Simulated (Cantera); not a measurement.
**Adiabatic ignition**

An adiabatic, constant-pressure homogeneous reactor starts with 12.8 % CH4, 18.3 % O2, 68.8 % N2, at 1348 K and 22.0 bar.

Detailed kinetics in Cantera: GRI-Mech 3.0 (53 species, 325 reactions). The pressure lies above the range GRI-Mech 3.0 was tuned for (to about 10 atm).

```json
[
 {"t (s)": "1.00e-6", "T (K)": "1348", "x CH4": "0.128", "x O2": "0.183", "x HCO": "<1e-12", "x NO": "<1e-12", "x CH2O": "8.94e-9", "x H2O2": "8.08e-9"},
 {"t (s)": "3.88e-6", "T (K)": "1348", "x CH4": "0.128", "x O2": "0.183", "x HCO": "<1e-12", "x NO": "<1e-12", "x CH2O": "1.62e-7", "x H2O2": "8.25e-8"},
 {"t (s)": "1.51e-5", "T (K)": "1348", "x CH4": "0.128", "x O2": "0.183", "x HCO": "1.60e-11", "x NO": "<1e-12", "x CH2O": "4.30e-6", "x H2O2": "3.97e-7"},
 {"t (s)": "5.85e-5", "T (K)": "1349", "x CH4": "0.128", "x O2": "0.183", "x HCO": "4.81e-10", "x NO": "<1e-12", "x CH2O": "8.04e-5", "x H2O2": "7.80e-7"},
 {"t (s)": "0.000227", "T (K)": "1356", "x CH4": "0.126", "x O2": "0.182", "x HCO": "8.03e-9", "x NO": "<1e-12", "x CH2O": "0.000714", "x H2O2": "3.85e-6"},
 {"t (s)": "0.000881", "T (K)": "2785", "x CH4": "4.26e-11", "x O2": "0.000201", "x HCO": "6.83e-7", "x NO": "0.000949", "x CH2O": "4.00e-8", "x H2O2": "1.45e-7"},
 {"t (s)": "0.00342", "T (K)": "2785", "x CH4": "4.27e-11", "x O2": "0.000200", "x HCO": "6.82e-7", "x NO": "0.00100", "x CH2O": "4.00e-8", "x H2O2": "1.45e-7"},
 {"t (s)": "0.0133", "T (K)": "2785", "x CH4": "4.27e-11", "x O2": "0.000200", "x HCO": "6.82e-7", "x NO": "0.00100", "x CH2O": "4.00e-8", "x H2O2": "1.45e-7"},
 {"t (s)": "0.0515", "T (K)": "2785", "x CH4": "4.27e-11", "x O2": "0.000200", "x HCO": "6.82e-7", "x NO": "0.00100", "x CH2O": "4.00e-8", "x H2O2": "1.45e-7"},
 {"t (s)": "0.200", "T (K)": "2785", "x CH4": "4.27e-11", "x O2": "0.000200", "x HCO": "6.82e-7", "x NO": "0.00100", "x CH2O": "4.00e-8", "x H2O2": "1.45e-7"}
]
```
x: mole fraction; the columns are a selection and need not sum to one.

| Property | Value |
|---|---|
| time of steepest temperature rise | 0.454 ms |
| temperature at 0.200 s | 2785 K |
| equilibrium temperature | 2785 K |
| x(CH4) at 0.200 s | 4.27e-11 (gas-phase equilibrium 4.84e-11) |
| x(O2) at 0.200 s | 0.000200 (gas-phase equilibrium 0.000200) |
| x(HCO) at 0.200 s | 6.82e-7 (gas-phase equilibrium 6.82e-7) |
